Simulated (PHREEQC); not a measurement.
Part of a PHREEQC output (Pitzer model, pitzer.dat) (species under 1e-09 mol/kgw left out):

```
Initial solution 1.

-----------------------------Solution composition------------------------------

	Elements           Molality       Moles

	B                 1.280e-01   1.280e-01
	C(4)              1.500e-01   1.500e-01
	Cl                4.300e-04   4.300e-04
	K                 1.500e-01   1.500e-01
	Na                6.443e-02   6.443e-02

----------------------------Description of solution----------------------------

                                       pH  =   8.885      Charge balance
                                       pe  =   4.000
    Specific Conductance (µS/cm,  25°C)  = 17046
                        Density (g/cm³)  =   1.01441
                               Volume (L)  =   1.01005
                        Activity of water  =   0.992
                 Ionic strength (mol/kgw)  =   2.321e-01
                       Mass of water (kg)  =   1.000e+00
                 Total alkalinity (eq/kg)  =   2.140e-01
                       Total CO2 (mol/kg)  =   1.500e-01
                       Temperature (°C)  =  25.00
                  Electrical balance (eq)  =   6.908e-13
 Percent error, 100*(Cat-|An|)/(Cat+|An|)  =   0.00
                               Iterations  =  12
                         Gamma iterations  =   3
                      Osmotic coefficient  =   0.89160
                         Density of water  =   0.99704
                                  Total H  = 1.115095e+02
                                  Total O  = 5.635376e+01

----------------------------Distribution of species----------------------------

                                                    MacInnes  MacInnes
                                MacInnes       Log       Log       Log    mole V
   Species          Molality    Activity  Molality  Activity     Gamma  cm³/mol

   OH-             1.062e-05   7.712e-06    -4.974    -5.113    -0.139     -3.43
   H+              2.022e-09   1.303e-09    -8.694    -8.885    -0.191      0.00
   H2O             5.551e+01   9.925e-01     1.744    -0.003     0.000     18.07
B             1.280e-01
   B(OH)3          5.861e-02   5.535e-02    -1.232    -1.257    -0.025     39.23
   B(OH)4-         3.660e-02   2.432e-02    -1.437    -1.614    -0.177     (0)
   B3O3(OH)4-      7.157e-03   3.918e-03    -2.145    -2.407    -0.262     (0)
   B4O5(OH)4-2     2.829e-03   4.156e-04    -2.548    -3.381    -0.833     (0)
C(4)          1.500e-01
   HCO3-           1.349e-01   9.632e-02    -0.870    -1.016    -0.146     25.55
   CO3-2           1.484e-02   3.386e-03    -1.828    -2.470    -0.642     -1.92
   CO2             2.703e-04   2.775e-04    -3.568    -3.557     0.011     34.43
Cl            4.300e-04
   Cl-             4.300e-04   3.035e-04    -3.367    -3.518    -0.151     18.49
K             1.500e-01
   K+              1.500e-01   1.019e-01    -0.824    -0.992    -0.168      9.37
Na            6.443e-02
   Na+             6.443e-02   4.670e-02    -1.191    -1.331    -0.140     -0.89

------------------------------Saturation indices-------------------------------

  Phase               SI** log IAP   log K(298 K,   1 atm)

  Borax            -2.40     10.07   12.46  Na2(B4O5(OH)4):8H2O
  Boric_acid,s     -1.23     -1.26   -0.03  B(OH)3
  CO2(g)           -2.09     -3.56   -1.47  CO2
  H2O(g)           -1.51     -0.00    1.50  H2O
  Halite           -6.43     -4.85    1.58  NaCl
  K2B4O7:4H2O      -3.14     10.76   13.91  K2B4O7:4H2O
  Kalicinite       -2.41    -12.35   -9.94  KHCO3
  KB5O8:4H2O       -3.05      1.62    4.67  KB5O8:4H2O
  NaB5O8:5H2O      -4.62      1.28    5.89  NaB5O8:5H2O
  NaBO2:4H2O       -3.28      6.29    9.57  NaBO2:4H2O
  Nahcolite        -1.94    -12.69  -10.74  NaHCO3
  Natron           -4.34     -5.16   -0.82  Na2CO3:10H2O
  Sylvite          -5.41     -4.51    0.90  KCl
  Trona            -6.44    -17.82  -11.38  Na3H(CO3)2:2H2O

**For a gas, SI = log10(fugacity). Fugacity = pressure * phi / 1 atm.
  For ideal gases, phi = 1.
```

### Question
What share of the C does its main species hold, and what mean charge does dissolved C carry?

### Answer
HCO3- holds 90 % of the C; over all its species the charge per C is -1.10.

No solid was allowed to form. Species that the database lacks are ignored. Rows of some solids may be left out of the saturation table. The pe isn't typed and stays at its default of 4, so the indices of metals, sulfur and redox gases mean little. The printed conductance leaves out ions that have no diffusion coefficient in the database.
